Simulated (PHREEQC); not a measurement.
A made-up water analysis in mg/L, 25 °C, pH 6.88, pe 0.3:

```tsv
constituent	mg/L
Na	251
K	25.2
Ca	60
Mg	12.9
Cl	125
S(6) as SO4	257
Alkalinity as HCO3	432
Si as SiO2	20.6
Zn	0.834
```

Valence states are taken as typed.

The numbers come from PHREEQC with the ion-association model, phreeqc.dat.

Give the saturation index SI = log(IAP/K) of Quartz (SiO2), Gypsum (CaSO4:2H2O), Chalcedony (SiO2), before anything precipitates. Which could form?

Quartz +0.52; Gypsum -1.41; Chalcedony +0.09. Supersaturated: Quartz, Chalcedony. (pH 6.88.)

The database's zinc carbonate complexes are estimates, stronger than later reviews accept.

A positive SI says that a solid can form, not how fast.
